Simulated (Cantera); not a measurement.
Mixture: C₂H₄ : O₂ : N₂ = 1 : 3.85 : 14.5 (molar parts), at 1.40 bar, adiabatic and at constant pressure. Ignition delay is the time to a rise of 400 K.

Model: GRI-Mech 3.0 (53 species, 325 reactions), integrated in Cantera. GRI-Mech 3.0 was tuned for natural gas; its chemistry of ethylene as a main component is partial and can be far from experiment. Where the delays flatten at high temperature, the 400 K rule measures the pace of heat release, not the induction time.

What does this change do: C2H4 1 to 2.1 parts?


```
quantity                                               before      after
--------------------------------------------------  ---------  ---------
delay at 1150 K                                       1.57 ms    2.21 ms
delay at 1250 K                                      0.160 ms   0.188 ms
delay at 1350 K                                       59.2 µs    52.5 µs
delay at 1450 K                                       32.8 µs    26.9 µs
delay at 1550 K                                       21.2 µs    17.0 µs
apparent activation energy between 1450 and 1550 K  82 kJ/mol  86 kJ/mol
```

What does this change do: constant volume in place of constant pressure?


| quantity | before | after |
|---|---|---|
| delay at 1150 K | 1.57 ms | 1.56 ms |
| delay at 1250 K | 0.160 ms | 0.154 ms |
| delay at 1350 K | 59.2 µs | 56.1 µs |
| delay at 1450 K | 32.8 µs | 30.8 µs |
| delay at 1550 K | 21.2 µs | 19.8 µs |
| apparent activation energy between 1450 and 1550 K | 82 kJ/mol | 83 kJ/mol |
